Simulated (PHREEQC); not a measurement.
Solution A (0.0095 mol HF, 0.013 mol KF and 0.21 mol H2SO4 per kg of water) is mixed with solution B (2.7 mmol/kgw H3AsO3) at 25 °C; shares are by mass of water, 1 kg in all. No oxygen is let in. No CO2 enters from the air. Only these solids could form: Arsenolite.

All values are PHREEQC results (ion-association model, wateq4f.dat), not measurements.

| share of solution B | pH | H3AsO3 (mol/kgw) | HF (mol/kgw) | HSO4- (mol/kgw) | SO4-2 (mol/kgw) | H2F2 (mol/kgw) |
|---|---|---|---|---|---|---|
| 0 | 0.75 | 0 | 0.0201 | 0.181 | 0.0283 | 0.00112 |
| 0.1 | 0.79 | 0.000242 | 0.0183 | 0.161 | 0.0270 | 0.000921 |
| 0.2 | 0.84 | 0.000490 | 0.0164 | 0.142 | 0.0256 | 0.000737 |
| 0.3 | 0.89 | 0.000743 | 0.0145 | 0.123 | 0.0241 | 0.000572 |
| 0.4 | 0.95 | 0.00100 | 0.0125 | 0.103 | 0.0224 | 0.000426 |
| 0.5 | 1.01 | 0.00127 | 0.0105 | 0.0842 | 0.0205 | 0.000299 |
| 0.6 | 1.10 | 0.00154 | 0.00851 | 0.0654 | 0.0184 | 0.000194 |
| 0.7 | 1.21 | 0.00182 | 0.00643 | 0.0469 | 0.0159 | 0.000110 |
| 0.8 | 1.36 | 0.00210 | 0.00431 | 0.0290 | 0.0129 | 4.93e-5 |
| 0.9 | 1.61 | 0.00239 | 0.00215 | 0.0123 | 0.00867 | 1.22e-5 |
| 1 | 5.86 | 0.00270 | 0 | 0 | 0 | 0 |

wateq4f.dat counts part of the HF as a dimer, H2F2, which phreeqc.dat doesn't know; its constant is uncertain.
